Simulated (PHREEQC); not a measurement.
Part of a PHREEQC output (ion-association model, phreeqc.dat) (species under 1e-09 mol/kgw left out):

```
Initial solution 1.

-----------------------------Solution composition------------------------------

	Elements           Molality       Moles

	Cl                1.688e-03   1.688e-03
	N(5)              6.200e-03   6.200e-03
	Na                6.800e-05   6.800e-05
	Pb                3.100e-03   3.100e-03
	S(6)              1.000e-02   1.000e-02
	Zn                8.100e-04   8.100e-04

----------------------------Description of solution----------------------------

                                       pH  =   1.851      Charge balance
                                       pe  =   4.000
    Specific Conductance (µS/cm,  25°C)  = 6549
                        Density (g/cm³)  =   0.99876
                               Volume (L)  =   1.00337
                        Activity of water  =   0.999
                 Ionic strength (mol/kgw)  =   2.778e-02
                       Mass of water (kg)  =   1.000e+00
                 Total alkalinity (eq/kg)  =  -2.000e-02
                       Temperature (°C)  =  25.00
                  Electrical balance (eq)  =   1.272e-13
 Percent error, 100*(Cat-|An|)/(Cat+|An|)  =   0.00
                               Iterations  =   9
                                  Total H  = 1.110324e+02
                                  Total O  = 5.556482e+01

----------------------------Distribution of species----------------------------

                                               Log       Log       Log    mole V
   Species          Molality    Activity  Molality  Activity     Gamma  cm³/mol

   H+              1.606e-02   1.408e-02    -1.794    -1.851    -0.057      0.00
   H2O             5.551e+01   9.994e-01     1.744    -0.000     0.000     18.07
Cl            1.688e-03
   Cl-             1.628e-03   1.384e-03    -2.788    -2.859    -0.070     18.20
   PbCl+           5.813e-05   4.963e-05    -4.236    -4.304    -0.069      8.04
   ZnCl+           1.448e-06   1.233e-06    -5.839    -5.909    -0.070    -13.90
   PbCl2           1.082e-07   1.089e-07    -6.966    -6.963     0.003     34.97
   ZnCl2           1.776e-09   1.788e-09    -8.750    -8.748     0.003    102.03
N(5)          6.200e-03
   NO3-            6.119e-03   5.172e-03    -2.213    -2.286    -0.073     29.62
   PbNO3+          8.069e-05   6.890e-05    -4.093    -4.162    -0.069     (0)
Na            6.800e-05
   Na+             6.718e-05   5.754e-05    -4.173    -4.240    -0.067     -1.29
   NaSO4-          8.245e-07   7.089e-07    -6.084    -6.149    -0.066     14.92
Pb            3.100e-03
   Pb+2            1.694e-03   9.005e-04    -2.771    -3.045    -0.274    -15.15
   PbSO4           1.237e-03   1.245e-03    -2.908    -2.905     0.003     (0)
   PbNO3+          8.069e-05   6.890e-05    -4.093    -4.162    -0.069     (0)
   PbCl+           5.813e-05   4.963e-05    -4.236    -4.304    -0.069      8.04
   Pb(SO4)2-2      3.020e-05   1.606e-05    -4.520    -4.794    -0.274     (0)
   PbCl2           1.082e-07   1.089e-07    -6.966    -6.963     0.003     34.97
   PbOH+           1.459e-09   1.246e-09    -8.836    -8.905    -0.069     (0)
S(6)          1.000e-02
   SO4-2           4.556e-03   2.458e-03    -2.341    -2.609    -0.268     15.02
   HSO4-           3.942e-03   3.366e-03    -2.404    -2.473    -0.069     40.40
   PbSO4           1.237e-03   1.245e-03    -2.908    -2.905     0.003     (0)
   ZnSO4           1.895e-04   1.907e-04    -3.722    -3.720     0.003     21.71
   Pb(SO4)2-2      3.020e-05   1.606e-05    -4.520    -4.794    -0.274     (0)
   Zn(SO4)2-2      7.167e-06   3.810e-06    -5.145    -5.419    -0.274    -12.43
   NaSO4-          8.245e-07   7.089e-07    -6.084    -6.149    -0.066     14.92
Zn            8.100e-04
   Zn+2            6.119e-04   3.309e-04    -3.213    -3.480    -0.267    -24.98
   ZnSO4           1.895e-04   1.907e-04    -3.722    -3.720     0.003     21.71
   Zn(SO4)2-2      7.167e-06   3.810e-06    -5.145    -5.419    -0.274    -12.43
   ZnCl+           1.448e-06   1.233e-06    -5.839    -5.909    -0.070    -13.90
   ZnCl2           1.776e-09   1.788e-09    -8.750    -8.748     0.003    102.03

------------------------------Saturation indices-------------------------------

  Phase               SI** log IAP   log K(298 K,   1 atm)

  Anglesite         2.14     -5.65   -7.79  PbSO4
  H2(g)           -11.75    -14.85   -3.10  H2
  H2O(g)           -1.50     -0.00    1.50  H2O
  Halite           -8.67     -7.10    1.57  NaCl
  O2(g)           -59.78    -62.68   -2.89  O2
  Pb(OH)2          -7.49      0.66    8.15  Pb(OH)2
  Zn(OH)2(e)      -11.28      0.22   11.50  Zn(OH)2

**For a gas, SI = log10(fugacity). Fugacity = pressure * phi / 1 atm.
  For ideal gases, phi = 1.
```

### Question
What share of the Pb does its main species hold, and what mean charge does dissolved Pb carry?

### Answer
Pb+2 holds 55 % of the Pb; over all its species the charge per Pb is 1.12.

Precipitation was switched off in this run. Saturation is exceeded, for instance for Anglesite; the values hold only as long as no solid forms. Complexes and solids missing from the database can't appear. Rows of some solids may be left out of the saturation table. The pe isn't typed and stays at its default of 4, so the indices of metals, sulfur and redox gases mean little.
